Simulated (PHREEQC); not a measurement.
HCl is added in steps, without added water, to 1 kg of water holding 0.0088 mol AgNO3 and 0.061 mol NaNO3, at 25 °C. O2 is buffered at 0.21 atm. CO2 from the air is kept out. No solid was allowed to form.

Base run: PHREEQC, ion-association model, wateq4f.dat. Each further column changes one thing. The table gives AgCl (mol/kgw).

| HCl added (mol) | base | temperature from 25 to 80 °C | diluted 100-fold with water | 0.00087 mol/kgw CdBr2 added | solids may form |
|---|---|---|---|---|---|
| 0 | 0 | 0 | 0 | 0 | 0 |
| 0.0006667 | 0.000595 | ___ | 4.39e-5 | ___ | 3.26e-7 |
| 0.001333 | 0.00117 | 0.00104 | 5.51e-5 | 0.00112 | 3.26e-7 |
| 0.002 | 0.00171 | 0.00152 | 5.84e-5 | 0.00164 | 3.26e-7 |
| 0.002667 | 0.00223 | 0.00197 | 5.89e-5 | 0.00212 | 3.26e-7 |
| 0.003333 | 0.00272 | 0.00238 | 5.81e-5 | ___ | 3.26e-7 |
| 0.004 | 0.00317 | ___ | ___ | 0.00295 | 3.26e-7 |

Fill in the missing entries.


- 0.0006667, temperature from 25 to 80 °C: 0.000536
- 0.0006667, 0.00087 mol/kgw CdBr2 added: 0.000577
- 0.003333, 0.00087 mol/kgw CdBr2 added: 0.00255
- 0.004, temperature from 25 to 80 °C: 0.00276
- 0.004, diluted 100-fold with water: 5.67e-5

In at least one series the solution becomes supersaturated in solids that the run did not let form, among them Cerargyrite. Constants without temperature data keep their 25 °C values here.  Solids allowed in the column 'solids may form': Cerargyrite, Ag2O, Halite.
